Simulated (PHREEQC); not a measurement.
Part of a PHREEQC output (ion-association model, phreeqc.dat) (species under 1e-09 mol/kgw left out):

```
Initial solution 1.

-----------------------------Solution composition------------------------------

	Elements           Molality       Moles

	C(4)              9.500e-03   9.500e-03
	K                 8.800e-03   8.800e-03
	N(5)              1.400e-02   1.400e-02
	S(6)              4.400e-03   4.400e-03

----------------------------Description of solution----------------------------

                                       pH  =   2.001      Charge balance
                                       pe  =   4.000
    Specific Conductance (µS/cm,  63°C)  = 10753
                        Density (g/cm³)  =   0.98267
                               Volume (L)  =   1.01974
                        Activity of water  =   0.999
                 Ionic strength (mol/kgw)  =   2.173e-02
                       Mass of water (kg)  =   1.000e+00
                 Total alkalinity (eq/kg)  =  -1.400e-02
                       Total CO2 (mol/kg)  =   9.500e-03
                       Temperature (°C)  =  63.00
                  Electrical balance (eq)  =  -2.988e-16
 Percent error, 100*(Cat-|An|)/(Cat+|An|)  =  -0.00
                               Iterations  =   9
                                  Total H  = 1.110264e+02
                                  Total O  = 5.558482e+01

----------------------------Distribution of species----------------------------

                                               Log       Log       Log    mole V
   Species          Molality    Activity  Molality  Activity     Gamma  cm³/mol

   H+              1.136e-02   9.986e-03    -1.945    -2.001    -0.056      0.00
   H2O             5.551e+01   9.992e-01     1.744    -0.000     0.000     18.35
C(4)          9.500e-03
   CO2             9.490e-03   9.538e-03    -2.023    -2.021     0.002     36.36
   (CO2)2          4.565e-06   4.588e-06    -5.341    -5.338     0.002     72.72
   HCO3-           5.613e-07   4.845e-07    -6.251    -6.315    -0.064     25.96
K             8.800e-03
   K+              8.701e-03   7.427e-03    -2.060    -2.129    -0.069      9.89
   KSO4-           9.932e-05   8.572e-05    -4.003    -4.067    -0.064     34.37
N(5)          1.400e-02
   NO3-            1.400e-02   1.190e-02    -1.854    -1.924    -0.071     31.82
S(6)          4.400e-03
   HSO4-           2.638e-03   2.261e-03    -2.579    -2.646    -0.067     41.54
   SO4-2           1.663e-03   9.123e-04    -2.779    -3.040    -0.261     16.54
   KSO4-           9.932e-05   8.572e-05    -4.003    -4.067    -0.064     34.37

------------------------------Saturation indices-------------------------------

  Phase               SI** log IAP   log K(336 K,   1 atm)

  CO2(g)           -0.22     -2.02   -1.80  CO2
  H2(g)           -12.16    -15.30   -3.14  H2
  H2O(g)           -0.65     -0.00    0.65  H2O
  O2(g)           -47.84    -50.91   -3.07  O2

**For a gas, SI = log10(fugacity). Fugacity = pressure * phi / 1 atm.
  For ideal gases, phi = 1.
```

Question: What share of the K does its main species hold, and what mean charge does dissolved K carry?

Answer: K+ holds 99 % of the K; over all its species the charge per K is 0.98.

No solid was allowed to form. At this temperature some constants are extrapolated from 25 °C, and those without enthalpy data are left unchanged. Rows of some solids may be left out of the saturation table. The pe isn't typed and stays at its default of 4, so the indices of metals, sulfur and redox gases mean little. Solids whose constants lack an enthalpy keep their 25 °C log K in the table.
